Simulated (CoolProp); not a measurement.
The fluid at 293.15 K and 12.3 MPa (liquid) is heated at constant pressure to 401.8 K. The same conditions are run with several fluids, on thermodynamics alone (safety and materials aside).

The numbers come from the reference Helmholtz-energy equation of state of each fluid (CHF3 (R23): Penoncello 2003; acetone: Lemmon 2006; dimethyl carbonate: Zhou 2011; nitrous oxide: Lemmon 2006; n-heptane: Span 2003) in CoolProp.

Task: Rank CHF3 (R23), acetone, dimethyl carbonate, nitrous oxide, n-heptane by heat (kJ/kg), highest first.

Result: nitrous oxide (286), n-heptane (262), acetone (244), dimethyl carbonate (207), CHF3 (R23) (192)

| fluid | final phase | final density (kg/m³) |
|---|---|---|
| CHF3 (R23) | supercritical | 356 |
| acetone | liquid | 681 |
| dimethyl carbonate | liquid | 940 |
| nitrous oxide | supercritical | 216 |
| n-heptane | liquid | 608 |
